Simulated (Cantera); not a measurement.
An adiabatic, constant-pressure homogeneous reactor starts with C2H4 : O2 : N2 = 1 : 3 : 11.3 (molar parts), at 1600 K and 100000 Pa. Integrator tolerance rtol = 1e-08.

Cantera simulation using GRI-Mech 3.0 (53 species, 325 reactions); the numbers are that mechanism's predictions, not measurements. GRI-Mech 3.0 was tuned for natural gas; its chemistry of ethylene as a main component is partial and can be far from experiment.

Question: What does this change do: constant volume in place of constant pressure?

Answer: 
| quantity | before | after |
|---|---|---|
| time of steepest temperature rise | 24.0 µs | 22.1 µs |
| temperature at 0.600 s | 2843 K | 3012 K |
| equilibrium temperature | 2843 K | 3012 K |
| x(C2H4) at 0.600 s | <1e-12 (gas-phase equilibrium <1e-12) | <1e-12 (gas-phase equilibrium <1e-12) |
| x(O2) at 0.600 s | 0.0260 (gas-phase equilibrium 0.0260) | 0.0272 (gas-phase equilibrium 0.0272) |
| x(CH3) at 0.600 s | <1e-12 (gas-phase equilibrium <1e-12) | <1e-12 (gas-phase equilibrium <1e-12) |
| x(CH2O) at 0.600 s | 3.88e-10 (gas-phase equilibrium 3.88e-10) | 1.01e-9 (gas-phase equilibrium 1.01e-9) |
| x(NO) at 0.600 s | 0.0129 (gas-phase equilibrium 0.0129) | 0.0163 (gas-phase equilibrium 0.0163) |
Above 3000 K some thermodynamic fits are extrapolated.

Question: What does this change do: initial temperature 1600 to 1298 K?

Answer: 
| quantity | before | after |
|---|---|---|
| time of steepest temperature rise | 24.0 µs | 0.113 ms |
| temperature at 0.600 s | 2843 K | 2743 K |
| equilibrium temperature | 2843 K | 2743 K |
| x(C2H4) at 0.600 s | <1e-12 (gas-phase equilibrium <1e-12) | <1e-12 (gas-phase equilibrium <1e-12) |
| x(O2) at 0.600 s | 0.0260 (gas-phase equilibrium 0.0260) | 0.0226 (gas-phase equilibrium 0.0226) |
| x(CH3) at 0.600 s | <1e-12 (gas-phase equilibrium <1e-12) | <1e-12 (gas-phase equilibrium <1e-12) |
| x(CH2O) at 0.600 s | 3.88e-10 (gas-phase equilibrium 3.88e-10) | 2.61e-10 (gas-phase equilibrium 2.61e-10) |
| x(NO) at 0.600 s | 0.0129 (gas-phase equilibrium 0.0129) | 0.0105 (gas-phase equilibrium 0.0105) |
